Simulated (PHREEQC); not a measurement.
Synthetic water in mmol/kgw, 25 °C, pH 6.45:

```csv
constituent,mmol/kgw
Na,81.7
K,0.521
Ca,5.33
Mg,4.81
Cl,96.1
S(6),3.9
Alkalinity (meq/kgw),0.177
Ba,0.02
```

Valence states are taken as typed.

Model: Pitzer model, pitzer.dat, run in PHREEQC.

**Question.** Give the saturation index SI = log(IAP/K) of Gypsum (CaSO4:2H2O), Nahcolite (NaHCO3), before anything precipitates. Which could form?

**Answer.** Gypsum -1.14; Nahcolite -4.62. All of them are undersaturated. (pH 6.45.)
